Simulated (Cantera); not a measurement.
Input: 1 mol Cu, 0.38 mol NH3, 1.5 mol CO, at 1800 °C and 0.100 bar.

Cantera equilibrium calculation (NASA polynomials, part measured and part estimated; ideal gas, pure solids and liquids). Candidate condensed phases: C, C6H6, C7H8, C8H18, Cu, CuO, Cu(OH)2, Cu2O, H2O; 139 gas species. Rates play no part.

Base state: CO 0.607, H2 0.229, Cu 0.0828, N2 0.0769, H 0.00398, Cu2 0.000434, HCN 6.77e-5, H2O 4.68e-5 (mole fractions); condensed: Cu(l).

Question: What changes in the equilibrium state with this change: temperature from 1800 °C to 1000 °C?

Answer: 
```json
[
 {"species": "CO", "before": "0.607", "after": "0.663"},
 {"species": "H2", "before": "0.229", "after": "0.252"},
 {"species": "N2", "before": "0.0769", "after": "0.0841"},
 {"species": "Cu", "before": "0.0828", "after": "8.24e-7"},
 {"species": "Cu2", "before": "0.000434", "after": "<1e-9"},
 {"species": "H", "before": "0.00398", "after": "1.13e-6"},
 {"species": "CH4", "before": "4.84e-8", "after": "5.97e-5"},
 {"species": "CO2", "before": "2.57e-5", "after": "0.000316"},
 {"species": "H2O", "before": "4.68e-5", "after": "0.000199"},
 {"species": "Cu(l), mol", "before": "0.793", "after": "0"},
 {"species": "C(graphite), mol", "before": "0", "after": "0.000975"},
 {"species": "Cu(s), mol", "before": "0", "after": "1.000"}
]
```

Question: What changes in the equilibrium state with this change: temperature from 1800 °C to 902 °C?

Answer: 
```
species             before     after
----------------  --------  --------
CO                   0.607     0.662
H2                   0.229     0.252
N2                  0.0769    0.0842
Cu                  0.0828   6.05e-8
Cu2               0.000434     <1e-9
H                  0.00398   1.95e-7
CH4                4.84e-8  0.000121
CO2                2.57e-5   0.00119
Cu(l), mol           0.793         0
C(graphite), mol         0   0.00369
Cu(s), mol               0      1.00
```
